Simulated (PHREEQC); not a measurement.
PHREEQC input (ion-association model, phreeqc.dat):

```
SOLUTION 1
  temp 80
  units mmol/kgw
  pH 7 charge
END
USE solution 1
INCREMENTAL_REACTIONS true
KINETICS 1
  Quartz
    -formula SiO2
    -m0 1
    -parms 1.9 1
  -steps 500000 292000 468000 730000 1.16e+06 1.85e+06 2.92e+06 4.68e+06 7.3e+06 1.16e+07 1.85e+07 2.92e+07 4.68e+07 7.3e+07 1.16e+08 1.85e+08
  -cvode true
EQUILIBRIUM_PHASES 1
  O2(g) -0.68 10
SELECTED_OUTPUT 1
  -reset false
  -pH true
  -pe true
  -ionic_strength true
  -water true
  -kinetic_reactants Quartz
  -totals Si
  -molalities H+ H4SiO4 OH- O2 H3SiO4- H2SiO4-2
  -saturation_indices Quartz
PRINT
  -reset false
END
```

Selected output (columns that matter, 16 of 16 rows; time (s) added in front):

```
time (s)	pH	mu	Si	m_H+	m_H4SiO4	m_OH-	si_Quartz	k_Quartz	dk_Quartz
500000	6.2917	5.1134e-07	5.4767e-06	5.1134e-07	5.4704e-06	5.0507e-07	-1.9653	0.99999	-5.4767e-06
792000	6.2902	5.1315e-07	8.6475e-06	5.1315e-07	8.6376e-06	5.0329e-07	-1.767	0.99999	-3.1708e-06
1.26e+06	6.2877	5.1602e-07	1.3688e-05	5.1602e-07	1.3672e-05	5.0049e-07	-1.5675	0.99999	-5.0402e-06
1.99e+06	6.2841	5.204e-07	2.1448e-05	5.204e-07	2.1424e-05	4.9628e-07	-1.3725	0.99998	-7.7602e-06
3.15e+06	6.2785	5.2716e-07	3.3528e-05	5.2716e-07	3.3491e-05	4.8993e-07	-1.1784	0.99997	-1.2081e-05
5e+06	6.2701	5.3742e-07	5.2175e-05	5.3742e-07	5.2119e-05	4.8058e-07	-0.9864	0.99995	-1.8647e-05
7.92e+06	6.2581	5.5244e-07	8.0124e-05	5.5244e-07	8.0039e-05	4.6753e-07	-0.8001	0.99992	-2.7948e-05
1.26e+07	6.2416	5.7389e-07	0.00012137	5.7389e-07	0.00012125	4.5007e-07	-0.6197	0.99988	-4.1248e-05
1.99e+07	6.2208	6.0204e-07	0.00017788	6.0204e-07	0.00017771	4.2904e-07	-0.4537	0.99982	-5.6506e-05
3.15e+07	6.1965	6.3667e-07	0.00025108	6.3667e-07	0.00025085	4.0573e-07	-0.3039	0.99975	-7.3199e-05
5e+07	6.1715	6.7439e-07	0.00033548	6.7439e-07	0.00033519	3.8306e-07	-0.1781	0.99966	-8.4402e-05
7.92e+07	6.1502	7.0831e-07	0.0004155	7.0831e-07	0.00041516	3.6473e-07	-0.0851	0.99958	-8.0018e-05
1.26e+08	6.1361	7.3173e-07	0.00047302	7.3173e-07	0.00047264	3.5308e-07	-0.0288	0.99953	-5.7517e-05
1.99e+08	6.1301	7.42e-07	0.00049885	7.42e-07	0.00049845	3.4819e-07	-0.0057	0.9995	-2.5825e-05
3.15e+08	6.1287	7.4439e-07	0.00050492	7.4439e-07	0.00050453	3.4707e-07	-0.0005	0.9995	-6.0757e-06
5e+08	6.1286	7.446e-07	0.00050546	7.446e-07	0.00050506	3.4698e-07	-0	0.99949	-5.3238e-07
```

Constants without temperature data keep their 25 °C values here.
